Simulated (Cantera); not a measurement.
## TiO2 + H2 + N2 (hydrogen reduction and annealing atmospheres)

Input: 1 mol TiO2, a varied amount of H2, 32 mol N2, equilibrated at 2.30 bar.

These are equilibrium values from Cantera (NASA tables, ideal gas, pure condensed phases), not measurements of a reactor. Candidate condensed phases: H2O, Ti, TiN, TiO, TiO2, Ti2O3, Ti3O5, Ti4O7; 27 gas species. Mutual solubility and eutectic melting of coexisting phases are not modelled. TiN: taken at fixed stoichiometry. Condensed phases not in the tables: Magnéli phases beyond Ti4O7. The numbers say what is thermodynamically allowed, not how fast it happens.

Stable condensed phases:

```
T in K \ n(H2) in mol
           74   99  130  180  240  320  420  560  750 1000 1300
   1973     A    A    B    C    D    D    D    D    D    D    D
   1898     A    A    A    B    D    D    D    D    D    D    D
   1823     A    A    A    E    E    E    D    D    D    D    D
   1748     A    A    A    E    E    E    E    E    E    D    D
   1673     A    A    A    A    E    E    E    E    E    E    E
   1598     A    A    A    A    E    E    E    E    E    E    E
   1523     A    A    A    A    A    E    E    E    E    E    E
   1448     F    G    A    A    A    E    E    E    E    E    E
   1373     F    F    F    F    G    A    E    E    E    E    E
```

A: Ti3O5; B: Ti2O3 + Ti3O5; C: Ti2O3; D: TiN + Ti2O3; E: TiN + Ti3O5; F: Ti4O7; G: Ti3O5 + Ti4O7.
